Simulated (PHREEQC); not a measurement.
0.085 mol of Quartz (SiO2) reacts with 1 kg of water at 80 °C by the database's rate law, with 7.4 m² per mol, salt factor 1. Oxygen is held at 0.21 atm. CO2 is held at log p = -0.5 (atm). No other solid was allowed to form.

The numbers come from PHREEQC with the ion-association model, phreeqc.dat.

```csv
time (s),pH,dissolved Si (mol/kgw),SI of Quartz
200000,4.37,7.29e-7,-2.84
317000,4.37,?,-2.64
502000,4.37,1.83e-6,-2.44
796000,4.37,2.89e-6,-2.24
1260000,4.37,4.57e-6,-2.04
2000000,4.37,?,-1.84
3170000,4.37,1.14e-5,-1.65
5020000,4.37,1.80e-5,-1.45
7960000,4.37,2.82e-5,-1.25
1.26e7,4.37,4.39e-5,-1.06
2.00e7,4.37,?,-0.87
3.17e7,4.37,?,-0.69
5.02e7,4.37,0.000153,-0.52
7.96e7,4.37,0.000221,-0.36
1.26e8,4.37,0.000301,-0.22
2.00e8,4.37,0.000386,-0.12
```

Complete the blanks.


- 317000, dissolved Si (mol/kgw): 1.15e-6
- 2000000, dissolved Si (mol/kgw): 7.24e-6
- 2.00e7, dissolved Si (mol/kgw): 6.79e-5
- 3.17e7, dissolved Si (mol/kgw): 0.000103

Complexes and solids missing from the database can't appear. Constants without temperature data keep their 25 °C values here.
